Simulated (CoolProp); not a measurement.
The fluid at 337.65 K and 0.118 MPa is throttled through a valve to 0.0414 MPa with no heat exchange. The same conditions are run with several fluids, on thermodynamics alone (safety and materials aside).

Values from CoolProp's reference Helmholtz-energy equation of state of each fluid (R1224YDZ: Akasaka 2023; R1336mzz(E): Akasaka 2023; ethylene: Smukala 2000; isopentane: Lemmon 2006; CH2F2 (R32): Tillner-Roth 1997).

| fluid | temperature change (K) | final density (kg/m³) |
|---|---|---|
| R1224YDZ | -1.6 | ? |
| R1336mzz(E) | -1.3 | ? |
| ethylene | -0.6 | ? |
| isopentane | -1.6 | ? |
| CH2F2 (R32) | -1.3 | 0.773 |

### Question
Complete the blanks.

### Answer

- R1224YDZ, final density (kg/m³): 2.22
- R1336mzz(E), final density (kg/m³): 2.45
- ethylene, final density (kg/m³): 0.415
- isopentane, final density (kg/m³): 1.08
